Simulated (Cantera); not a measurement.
Cantera run:

```python
import numpy as np
import cantera as ct

gas_names = """
    C CCL CCL2 CCL3 CCL4 CH CHCL CHCL3 CH2 CH2CL2 CH3 CH3CL CH4 C2 C2CL2 C2CL4 C2CL6 C2H C2HCL
    C2H2,acetylene C2H2,vinylidene C2H3,vinyl C2H4 C2H5 C2H6 C3 C3H3,propargyl C3H4,allene C3H4,propyne
    C3H4,cyclo- C3H5,allyl C3H6,propylene C3H6,cyclo- C3H7,n-propyl C3H7,i-propyl C3H8 C4 C4H2
    C4H4,1,3-cyclo- C4H6,butadiene C4H6,2-butyne C4H6,cyclo- C4H8,1-butene C4H8,cis2-buten
    C4H8,tr2-butene C4H8,isobutene C4H8,cyclo- C4H9,n-butyl C4H9,i-butyl C4H9,s-butyl C4H9,t-butyl
    C4H10,isobutane C4H10,n-butane C5 C5H6,1,3cyclo- C5H8,cyclo- C5H10,1-pentene C5H10,cyclo-
    C5H11,pentyl C5H11,t-pentyl C5H12,n-pentane C5H12,i-pentane CH3C(CH3)2CH3 C6H2 C6H5,phenyl C6H6
    C6H10,cyclo- C6H12,1-hexene C6H12,cyclo- C6H13,n-hexyl C7H7,benzyl C7H8 C7H14,1-heptene
    C7H15,n-heptyl C7H16,n-heptane C8H8,styrene C8H10,ethylbenz C8H16,1-octene C8H17,n-octyl
    C8H18,isooctane C8H18,n-octane C9H19,n-nonyl C10H8,naphthale C10H21,n-decyl C12H9,o-bipheny
    C12H10,bipheny CL CL2 H HCL H2
""".split()
cond_names = """
    C(gr) C6H6(L) C7H8(L) C8H18(L),n-octa
""".split()


def load(file, names, dense=False):
    # The tables refer to 1 bar. Condensed volumes are neglected.
    table = {s.name: s for s in ct.Species.list_from_file(file)}
    out = []
    for n in names:
        d = dict(table[n].input_data)
        d["thermo"] = dict(d["thermo"], **{"reference-pressure": 1e5})
        if dense:
            d["equation-of-state"] = {"model": "constant-volume", "density": "1e6 g/cm^3"}
        out.append(ct.Species.from_dict(d))
    return out


gas = ct.Solution(thermo="ideal-gas", species=load("nasa_gas.yaml", gas_names))
cond = {s.name: ct.Solution(thermo="fixed-stoichiometry", species=[s], name=s.name)
        for s in load("nasa_condensed.yaml", cond_names, dense=True)}
atoms = {
    'CCl4': {'C': 1, 'CL': 4},
    'H2': {'H': 2},
}
top_T = {'C(gr)': 4500}  # K; cautious upper limits of use, not melting points


def equilibrate(T, P, feed):
    n = {}
    for name, mol in feed.items():
        for a, k in atoms[name].items():
            n[a] = n.get(a, 0.0) + k * mol
    gas.TPX = T, P, n
    mass = sum(n.values()) * gas.mean_molecular_weight
    gas.equilibrate("TP")
    valid = [c for c in cond.values() if c.min_temp <= T <= top_T.get(c.name, c.max_temp)]
    mix = ct.Mixture([(gas, mass / gas.mean_molecular_weight)] + [(c, 0.0) for c in valid])
    mix.T, mix.P = T, P
    mix.equilibrate("TP", solver="vcs", rtol=1e-11, max_steps=5000)
    return mix


results = []
feed = {'CCl4': 1, 'H2': 1.4}  # mol
P = 100000  # Pa
for T in [2400, 2450, 2500, 2550, 2600, 2650, 2700, 2750]:
    mix = equilibrate(T, P, feed)
    results.append((T, P, feed, dict(zip(mix.species_names, mix.species_moles))))
    x = sorted(zip(gas.X, gas.species_names), reverse=True)
    print(f"T = {T:g} K  P = {P:g} Pa  gas = {mix.phase_moles(0):.4g} mol")
    print("   x: " + "  ".join(f"{s} {v:.3e}" for v, s in x if v > 0.0001))
    print("   condensed (mol): " + ("  ".join(f"{mix.phase(i).name} {mix.phase_moles(i):.4g}"
          for i in range(1, mix.n_phases) if mix.phase_moles(i) > 1e-12) or "none"))
```

Result:

```
T = 2400 K  P = 100000 Pa  gas = 3.96 mol
   x: HCL 7.050e-01  CL 2.823e-01  CL2 1.136e-02  H2 8.028e-04  H 4.507e-04
   condensed (mol): C(gr) 0.9991
T = 2450 K  P = 100000 Pa  gas = 3.971 mol
   x: HCL 7.018e-01  CL 2.871e-01  CL2 9.046e-03  H2 1.216e-03  H 7.005e-04
   condensed (mol): C(gr) 0.9989
T = 2500 K  P = 100000 Pa  gas = 3.982 mol
   x: HCL 6.983e-01  CL 2.914e-01  CL2 7.250e-03  H2 1.813e-03  H 1.070e-03
   condensed (mol): C(gr) 0.9986
T = 2550 K  P = 100000 Pa  gas = 3.994 mol
   x: HCL 6.940e-01  CL 2.956e-01  CL2 5.860e-03  H2 2.656e-03  H 1.607e-03  C2HCL 1.146e-04
   condensed (mol): C(gr) 0.9983
T = 2600 K  P = 100000 Pa  gas = 4.006 mol
   x: HCL 6.887e-01  CL 3.000e-01  CL2 4.784e-03  H2 3.814e-03  H 2.370e-03  C2HCL 1.496e-04
   condensed (mol): C(gr) 0.9977
T = 2650 K  P = 100000 Pa  gas = 4.02 mol
   x: HCL 6.820e-01  CL 3.049e-01  H2 5.357e-03  CL2 3.950e-03  H 3.431e-03  C2HCL 1.930e-04  C2H2,acetylene 1.051e-04
   condensed (mol): C(gr) 0.997
T = 2700 K  P = 100000 Pa  gas = 4.037 mol
   x: HCL 6.735e-01  CL 3.105e-01  H2 7.345e-03  H 4.870e-03  CL2 3.302e-03  C2HCL 2.457e-04  C2H2,acetylene 1.732e-04
   condensed (mol): C(gr) 0.9958
T = 2750 K  P = 100000 Pa  gas = 4.057 mol
   x: HCL 6.629e-01  CL 3.170e-01  H2 9.816e-03  H 6.777e-03  CL2 2.798e-03  C2HCL 3.088e-04  C2H2,acetylene 2.762e-04
   condensed (mol): C(gr) 0.9942
```

These are equilibrium values from Cantera (NASA tables, ideal gas, pure condensed phases), not measurements of a reactor.
